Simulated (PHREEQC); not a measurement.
PHREEQC input (ion-association model, wateq4f.dat):

```
SOLUTION 1
  temp 25
  units mol/kgw
  pH 7 charge
  Cl 0.357
  Zn 0.15
  Na 0.057
  S(6) 0.0017
  Mn(2) 0.0017
END
```

Output:

```
Initial solution 1.

-----------------------------Solution composition------------------------------

	Elements           Molality       Moles

	Cl                3.570e-01   3.570e-01
	Mn(2)             1.700e-03   1.700e-03
	Na                5.700e-02   5.700e-02
	S(6)              1.700e-03   1.700e-03
	Zn                1.500e-01   1.500e-01

----------------------------Description of solution----------------------------

                                       pH  =   4.877      Charge balance
                                       pe  =   4.000
                        Activity of water  =   0.991
                 Ionic strength (mol/kgw)  =   4.423e-01
                       Mass of water (kg)  =   1.000e+00
                 Total alkalinity (eq/kg)  =  -2.047e-15
                       Temperature (°C)  =  25.00
                  Electrical balance (eq)  =   1.567e-14
 Percent error, 100*(Cat-|An|)/(Cat+|An|)  =   0.00
                               Iterations  =   7
                                  Total H  = 1.110125e+02
                                  Total O  = 5.551303e+01

----------------------------Distribution of species----------------------------

                                               Log       Log       Log    mole V
   Species          Molality    Activity  Molality  Activity     Gamma  cm³/mol

   H+              1.729e-05   1.329e-05    -4.762    -4.877    -0.114      0.00
   OH-             1.162e-09   7.467e-10    -8.935    -9.127    -0.192     (0)
   H2O             5.551e+01   9.910e-01     1.744    -0.004     0.000     18.07
Cl            3.570e-01
   Cl-             3.184e-01   2.077e-01    -0.497    -0.683    -0.186     (0)
   ZnCl+           2.590e-02   1.707e-02    -1.587    -1.768    -0.181     (0)
   ZnCl2           3.353e-03   3.712e-03    -2.475    -2.430     0.044     (0)
   ZnCl3-          1.312e-03   8.650e-04    -2.882    -3.063    -0.181     (0)
   MnCl+           4.022e-04   2.769e-04    -3.396    -3.558    -0.162     (0)
   ZnCl4-2         4.007e-04   9.003e-05    -3.397    -4.046    -0.648     (0)
   MnCl2           2.267e-05   2.510e-05    -4.644    -4.600     0.044     (0)
   ZnOHCl          1.415e-05   1.567e-05    -4.849    -4.805     0.044     (0)
   MnCl3-          2.086e-06   1.436e-06    -5.681    -5.843    -0.162     (0)
H(0)          2.258e-21
   H2              1.129e-21   1.250e-21   -20.947   -20.903     0.044     (0)
Mn(2)         1.700e-03
   Mn+2            1.265e-03   3.273e-04    -2.898    -3.485    -0.587     (0)
   MnCl+           4.022e-04   2.769e-04    -3.396    -3.558    -0.162     (0)
   MnCl2           2.267e-05   2.510e-05    -4.644    -4.600     0.044     (0)
   MnSO4           7.766e-06   8.599e-06    -5.110    -5.066     0.044     (0)
   MnCl3-          2.086e-06   1.436e-06    -5.681    -5.843    -0.162     (0)
   MnOH+           9.116e-10   6.276e-10    -9.040    -9.202    -0.162     (0)
   Mn(OH)3-        3.127e-24   2.153e-24   -23.505   -23.667    -0.162     (0)
Na            5.700e-02
   Na+             5.696e-02   4.052e-02    -1.244    -1.392    -0.148     (0)
   NaSO4-          4.293e-05   3.000e-05    -4.367    -4.523    -0.156     (0)
O(0)          0.000e+00
   O2              0.000e+00   0.000e+00   -50.626   -50.581     0.044     (0)
S(6)          1.700e-03
   ZnSO4           9.553e-04   1.058e-03    -3.020    -2.976     0.044     (0)
   SO4-2           6.849e-04   1.477e-04    -3.164    -3.831    -0.666     (0)
   NaSO4-          4.293e-05   3.000e-05    -4.367    -4.523    -0.156     (0)
   MnSO4           7.766e-06   8.599e-06    -5.110    -5.066     0.044     (0)
   Zn(SO4)2-2      4.446e-06   1.270e-06    -5.352    -5.896    -0.544     (0)
   HSO4-           2.829e-07   1.908e-07    -6.548    -6.719    -0.171     (0)
Zn            1.500e-01
   Zn+2            1.181e-01   3.054e-02    -0.928    -1.515    -0.587     (0)
   ZnCl+           2.590e-02   1.707e-02    -1.587    -1.768    -0.181     (0)
   ZnCl2           3.353e-03   3.712e-03    -2.475    -2.430     0.044     (0)
   ZnCl3-          1.312e-03   8.650e-04    -2.882    -3.063    -0.181     (0)
   ZnSO4           9.553e-04   1.058e-03    -3.020    -2.976     0.044     (0)
   ZnCl4-2         4.007e-04   9.003e-05    -3.397    -4.046    -0.648     (0)
   ZnOHCl          1.415e-05   1.567e-05    -4.849    -4.805     0.044     (0)
   Zn(SO4)2-2      4.446e-06   1.270e-06    -5.352    -5.896    -0.544     (0)
   ZnOH+           3.417e-06   2.498e-06    -5.466    -5.602    -0.136     (0)
   Zn(OH)2         1.932e-09   2.139e-09    -8.714    -8.670     0.044     (0)
   Zn(OH)3-        6.902e-16   5.046e-16   -15.161   -15.297    -0.136     (0)
   Zn(OH)4-2       2.088e-23   5.965e-24   -22.680   -23.224    -0.544     (0)

------------------------------Saturation indices-------------------------------

  Phase               SI** log IAP   log K(298 K,   1 atm)

  Bianchite        -3.60     -5.37   -1.76  ZnSO4:6H2O
  Birnessite      -19.59     24.01   43.60  MnO2
  Goslarite        -3.41     -5.37   -1.96  ZnSO4:7H2O
  H2(g)           -17.75    -20.90   -3.15  H2
  H2O(g)           -1.51     -0.00    1.51  H2O
  Halite           -3.66     -2.07    1.58  NaCl
  Hausmannite     -24.49     36.54   61.03  Mn3O4
  Manganite       -10.20     15.14   25.34  MnOOH
  Mirabilite       -5.54     -6.65   -1.11  Na2SO4:10H2O
  MnCl2:4H2O       -7.58     -4.87    2.71  MnCl2:4H2O
  MnSO4            -9.98     -7.32    2.67  MnSO4
  Nsutite         -18.55     24.01   42.56  MnO2
  O2(g)           -47.69    -50.58   -2.89  O2
  Pyrochroite      -8.94      6.26   15.20  Mn(OH)2
  Pyrolusite      -17.37     24.01   41.38  MnO2
  Thenardite       -6.44     -6.62   -0.18  Na2SO4
  Zincite(c)       -2.91      8.23   11.14  ZnO
  Zincosite        -8.36     -5.35    3.01  ZnSO4
  Zn(OH)2-a        -4.22      8.23   12.45  Zn(OH)2
  Zn(OH)2-b        -3.52      8.23   11.75  Zn(OH)2
  Zn(OH)2-c        -3.97      8.23   12.20  Zn(OH)2
  Zn(OH)2-e        -3.27      8.23   11.50  Zn(OH)2
  Zn(OH)2-g        -3.48      8.23   11.71  Zn(OH)2
  Zn2(OH)2SO4      -4.62      2.88    7.50  Zn2(OH)2SO4
  Zn2(OH)3Cl       -4.29     10.91   15.20  Zn2(OH)3Cl
  Zn3O(SO4)2      -21.48     -2.46   19.02  ZnO:2ZnSO4
  Zn4(OH)6SO4      -9.05     19.35   28.40  Zn4(OH)6SO4
  Zn5(OH)8Cl2      -8.46     30.04   38.50  Zn5(OH)8Cl2
  ZnCl2            -9.91     -2.88    7.03  ZnCl2
  ZnMetal         -35.27     -9.52   25.76  Zn
  ZnO(a)           -3.08      8.23   11.31  ZnO
  ZnSO4:H2O        -4.78     -5.35   -0.57  ZnSO4:H2O

**For a gas, SI = log10(fugacity). Fugacity = pressure * phi / 1 atm.
  For ideal gases, phi = 1.
```

Precipitation was switched off in this run. Complexes and solids missing from the database can't appear. Rows of some solids may be left out of the saturation table. The pe isn't typed and stays at its default of 4, so the indices of metals, sulfur and redox gases mean little.
